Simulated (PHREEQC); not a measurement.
A made-up water analysis in mg/kgw, 70 °C, pH 6.31:

```json
[
 {"constituent": "Na", "mg/kgw": "3670"},
 {"constituent": "K", "mg/kgw": "757"},
 {"constituent": "Ca", "mg/kgw": "168"},
 {"constituent": "Mg", "mg/kgw": "83.4"},
 {"constituent": "Cl", "mg/kgw": "6680"},
 {"constituent": "S(6) as SO4", "mg/kgw": "649"},
 {"constituent": "Alkalinity as HCO3", "mg/kgw": "0.36"},
 {"constituent": "Si as SiO2", "mg/kgw": "90.1"}
]
```

Valence states are taken as typed.

The numbers come from PHREEQC with the Pitzer model, pitzer.dat.

**Question.** Give the saturation index SI = log(IAP/K) of Hexahydrite (MgSO4:6H2O), Epsomite (MgSO4:7H2O), Halite (NaCl), before anything precipitates. Which could form?

**Answer.** Hexahydrite -4.28; Epsomite -4.37; Halite -3.44. All of them are undersaturated. (pH 6.31.)

Constants without temperature data keep their 25 °C values here.

A positive SI says that a solid can form, not how fast.
